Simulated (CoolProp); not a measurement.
The fluid at 298.15 K and 1.76 MPa expands adiabatically to 0.175 MPa with isentropic efficiency 0.7. The same conditions are run with several fluids, on thermodynamics alone (safety and materials aside).

Computed with CoolProp (reference Helmholtz-energy equation of state of each fluid (ethylene: Smukala 2000; hydrogen chloride: Thol 2018; methane: Setzmann 1991; CHF3 (R23): Penoncello 2003)).

### Question
Rank ethylene, hydrogen chloride, methane, CHF3 (R23) by work (kJ/kg), highest first.

### Answer
methane (185), ethylene (103), hydrogen chloride (75.8), CHF3 (R23) (41.5)

| fluid | final temperature (K) | final phase | final density (kg/m³) |
|---|---|---|---|
| ethylene | 207.0 | gas | 2.94 |
| hydrogen chloride | 198.4 | two-phase, vapour fraction 0.968 | 4.17 |
| methane | 205.1 | gas | 1.66 |
| CHF3 (R23) | 215.1 | gas | 7.17 |
